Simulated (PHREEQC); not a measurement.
PHREEQC input (ion-association model, phreeqc.dat):

```
SOLUTION 1
  temp 18
  units mol/kgw
  pH 7 charge
  N(5) 0.032
  S(6) 0.031
  K 0.062
END
```

Output (species under 1e-12 mol/kgw left out):

```
Initial solution 1.

-----------------------------Solution composition------------------------------

	Elements           Molality       Moles

	K                 6.200e-02   6.200e-02
	N(5)              3.200e-02   3.200e-02
	S(6)              3.100e-02   3.100e-02

----------------------------Description of solution----------------------------

                                       pH  =   1.773      Charge balance
                                       pe  =   4.000
    Specific Conductance (µS/cm,  18°C)  = 11837
                        Density (g/cm³)  =   1.00374
                               Volume (L)  =   1.00366
                        Activity of water  =   0.998
                 Ionic strength (mol/kgw)  =   9.705e-02
                       Mass of water (kg)  =   1.000e+00
                 Total alkalinity (eq/kg)  =  -3.200e-02
                       Temperature (°C)  =  18.00
                  Electrical balance (eq)  =  -5.568e-14
 Percent error, 100*(Cat-|An|)/(Cat+|An|)  =  -0.00
                               Iterations  =   9
                                  Total H  = 1.110444e+02
                                  Total O  = 5.572622e+01

----------------------------Distribution of species----------------------------

                                               Log       Log       Log    mole V
   Species          Molality    Activity  Molality  Activity     Gamma  cm³/mol

   H+              2.035e-02   1.685e-02    -1.691    -1.773    -0.082      0.00
   H2O             5.551e+01   9.976e-01     1.744    -0.001     0.000     18.04
K             6.200e-02
   K+              5.968e-02   4.587e-02    -1.224    -1.338    -0.114      8.98
   KSO4-           2.325e-03   1.841e-03    -2.634    -2.735    -0.101     34.14
N(5)          3.200e-02
   NO3-            3.200e-02   2.426e-02    -1.495    -1.615    -0.120     29.01
S(6)          3.100e-02
   SO4-2           1.703e-02   6.474e-03    -1.769    -2.189    -0.420     14.45
   HSO4-           1.165e-02   9.147e-03    -1.934    -2.039    -0.105     39.98
   KSO4-           2.325e-03   1.841e-03    -2.634    -2.735    -0.101     34.14

------------------------------Saturation indices-------------------------------

  Phase               SI** log IAP   log K(291 K,   1 atm)

  H2(g)           -11.58    -14.67   -3.08  H2
  H2O(g)           -1.69     -0.00    1.69  H2O
  O2(g)           -62.53    -65.36   -2.84  O2

**For a gas, SI = log10(fugacity). Fugacity = pressure * phi / 1 atm.
  For ideal gases, phi = 1.
```

Precipitation was switched off in this run. Species that the database lacks are ignored. Rows of some solids may be left out of the saturation table. The pe isn't typed and stays at its default of 4, so the indices of metals, sulfur and redox gases mean little. Solids whose constants lack an enthalpy keep their 25 °C log K in the table.
